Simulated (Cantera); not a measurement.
Charge: 1 mol SiCl4, 0.6 mol O3, 120 mol N2.

Cantera equilibrium calculation (NASA polynomials, part measured and part estimated; ideal gas, pure solids and liquids). Candidate condensed phases: Si, SiO2, Si2N2O, Si3N4; 23 gas species. The tables' values for SiCl3 are old estimates. The tables hold silica as quartz up to 1696 K and as liquid above; real silica turns to tridymite and cristobalite and melts near 1996 K. The numbers say what is thermodynamically allowed, not how fast it happens.

Problem. What condenses at these points (T in K, P in Pa): (1850, 5); (1250, 140); (1550, 45); (1950, 100000); (1650, 100000)?

Solution. 
```csv
T (K),P in Pa,condensed phases,Si condensed (%)
1850,5,gas only,0.0
1250,140,SiO2,90.0
1550,45,SiO2,86.2
1950,100000,SiO2,89.9
1650,100000,SiO2,90.0
```
